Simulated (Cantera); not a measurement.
What does this Cantera script print?

```python
import numpy as np
import cantera as ct

gas_names = """
    O2 N2
""".split()
cond_names = """
    B(b) BN(s) B2O3(L)
""".split()


def load(file, names, dense=False):
    # The tables refer to 1 bar. Condensed volumes are neglected.
    table = {s.name: s for s in ct.Species.list_from_file(file)}
    out = []
    for n in names:
        d = dict(table[n].input_data)
        d["thermo"] = dict(d["thermo"], **{"reference-pressure": 1e5})
        if dense:
            d["equation-of-state"] = {"model": "constant-volume", "density": "1e6 g/cm^3"}
        out.append(ct.Species.from_dict(d))
    return out


species = {s.name: s for s in load("nasa_gas.yaml", gas_names) + load("nasa_condensed.yaml", cond_names)}
T = 1450
g = {n: (s.thermo.h(T) - T * s.thermo.s(T)) / (ct.gas_constant * T * np.log(10)) for n, s in species.items()}
valid = cond_names  # the entries whose range holds T


def stable(la, lb):
    # potentials (over RT ln 10) of the two non-metals from log10 p(O2) and log10 p(N2) in bar
    mu = {}
    mu["O"] = (g["O2"] + la) / 2
    mu["N"] = (g["N2"] + lb) / 2
    cost = {}
    for n in valid:
        c = species[n].composition
        cost[n] = (g[n] - sum(c.get(e, 0) * m for e, m in mu.items())) / c["B"]
    return min(cost, key=cost.get)


results = []
for lb in [0, -1.5, -3, -4.5, -6, -7.5, -9, -10.5, -12, -13.5, -15]:
    row = [stable(la, lb) for la in [-27, -25.5, -24.1, -22.6, -21.1, -19.6, -18.2, -16.7, -15.2, -13.7, -12.3, -10.8, -9.3, -7.8, -6.4, -4.9, -3.4, -1.9, -0.5, 1]]
    results.append(row)
    print(f"{lb:6.1f}  " + " ".join(f"{valid.index(n):x}" for n in row))
print("key: " + ", ".join(f"{i:x} {n}" for i, n in enumerate(valid)))
```

It prints:

```
   0.0  1 1 1 1 1 1 1 1 2 2 2 2 2 2 2 2 2 2 2 2
  -1.5  1 1 1 1 1 1 1 2 2 2 2 2 2 2 2 2 2 2 2 2
  -3.0  1 1 1 1 1 1 2 2 2 2 2 2 2 2 2 2 2 2 2 2
  -4.5  1 1 1 1 1 1 2 2 2 2 2 2 2 2 2 2 2 2 2 2
  -6.0  1 1 1 1 1 2 2 2 2 2 2 2 2 2 2 2 2 2 2 2
  -7.5  1 1 1 1 2 2 2 2 2 2 2 2 2 2 2 2 2 2 2 2
  -9.0  0 0 0 0 2 2 2 2 2 2 2 2 2 2 2 2 2 2 2 2
 -10.5  0 0 0 0 2 2 2 2 2 2 2 2 2 2 2 2 2 2 2 2
 -12.0  0 0 0 0 2 2 2 2 2 2 2 2 2 2 2 2 2 2 2 2
 -13.5  0 0 0 0 2 2 2 2 2 2 2 2 2 2 2 2 2 2 2 2
 -15.0  0 0 0 0 2 2 2 2 2 2 2 2 2 2 2 2 2 2 2 2
key: 0 B(b), 1 BN(s), 2 B2O3(L)
```

Standard-state values (1 bar) from the NASA 1993 polynomials, evaluated with Cantera.
